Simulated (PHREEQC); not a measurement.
PHREEQC input (ion-association model, wateq4f.dat):

```
SOLUTION 1
  temp 84
  units mol/kgw
  pH 7 charge
  B 0.0126
  F 0.0504
  Na 0.0126
  C(4) 1 CO2(g) -3.4
END
```

Output (species under 1e-08 mol/kgw left out):

```
Initial solution 1.

-----------------------------Solution composition------------------------------

	Elements           Molality       Moles

	B                 1.260e-02   1.260e-02
	C(4)              4.805e-06   4.805e-06  Equilibrium with CO2(g)
	F                 5.040e-02   5.040e-02
	Na                1.260e-02   1.260e-02

----------------------------Description of solution----------------------------

                                       pH  =   3.136      Charge balance
                                       pe  =   4.000
                        Activity of water  =   0.999
                 Ionic strength (mol/kgw)  =   1.340e-02
                       Mass of water (kg)  =   1.000e+00
                 Total alkalinity (eq/kg)  =  -3.780e-02
                       Total CO2 (mol/kg)  =   4.805e-06
                       Temperature (°C)  =  84.00
                  Electrical balance (eq)  =  -2.692e-12
 Percent error, 100*(Cat-|An|)/(Cat+|An|)  =  -0.00
                               Iterations  =  17
                                  Total H  = 1.110341e+02
                                  Total O  = 5.551708e+01

----------------------------Distribution of species----------------------------

                                               Log       Log       Log    mole V
   Species          Molality    Activity  Molality  Activity     Gamma  cm³/mol

   H+              8.196e-04   7.316e-04    -3.086    -3.136    -0.049      0.00
   H2O             5.551e+01   9.993e-01     1.744    -0.000     0.000     18.59
B             1.260e-02
   BF4-            7.934e-03   6.897e-03    -2.101    -2.161    -0.061     (0)
   H3BO3           2.529e-03   2.537e-03    -2.597    -2.596     0.001     (0)
   BF2(OH)2-       1.116e-03   9.702e-04    -2.952    -3.013    -0.061     (0)
   BF3OH-          1.016e-03   8.834e-04    -2.993    -3.054    -0.061     (0)
   BF(OH)3-        5.434e-06   4.724e-06    -5.265    -5.326    -0.061     (0)
C(4)          4.805e-06
   CO2             4.802e-06   4.817e-06    -5.319    -5.317     0.001     (0)
F             5.040e-02
   HF              9.849e-03   9.879e-03    -2.007    -2.005     0.001     (0)
   BF4-            7.934e-03   6.897e-03    -2.101    -2.161    -0.061     (0)
   F-              3.197e-03   2.793e-03    -2.495    -2.554    -0.059     (0)
   BF2(OH)2-       1.116e-03   9.702e-04    -2.952    -3.013    -0.061     (0)
   BF3OH-          1.016e-03   8.834e-04    -2.993    -3.054    -0.061     (0)
   HF2-            1.337e-04   1.168e-04    -3.874    -3.933    -0.059     (0)
   H2F2            2.440e-05   2.447e-05    -4.613    -4.611     0.001     (0)
   NaF             1.769e-05   1.775e-05    -4.752    -4.751     0.001     (0)
   BF(OH)3-        5.434e-06   4.724e-06    -5.265    -5.326    -0.061     (0)
Na            1.260e-02
   Na+             1.258e-02   1.104e-02    -1.900    -1.957    -0.057     (0)
   NaF             1.769e-05   1.775e-05    -4.752    -4.751     0.001     (0)

------------------------------Saturation indices-------------------------------

  Phase               SI** log IAP   log K(357 K,   1 atm)

  CO2(g)           -3.40     -5.32   -1.92  CO2
  H2(g)           -14.27    -17.63   -3.36  H2
  H2O(g)           -0.24     -0.00    0.24  H2O
  Nahcolite       -10.39    -10.49   -0.10  NaHCO3
  Natron          -20.04    -19.44    0.60  Na2CO3:10H2O
  O2(g)           -38.11    -41.22   -3.11  O2
  Thermonatrite   -19.23    -19.44   -0.21  Na2CO3:H2O
  Trona           -26.96    -29.93   -2.97  NaHCO3:Na2CO3:2H2O

**For a gas, SI = log10(fugacity). Fugacity = pressure * phi / 1 atm.
  For ideal gases, phi = 1.
```

Precipitation was switched off in this run. Complexes and solids missing from the database can't appear. Constants without temperature data keep their 25 °C values here. Real BF4- forms and hydrolyses slowly; the run takes it at equilibrium. Rows of some solids may be left out of the saturation table. The pe isn't typed and stays at its default of 4, so the indices of metals, sulfur and redox gases mean little. Solids whose constants lack an enthalpy keep their 25 °C log K in the table.
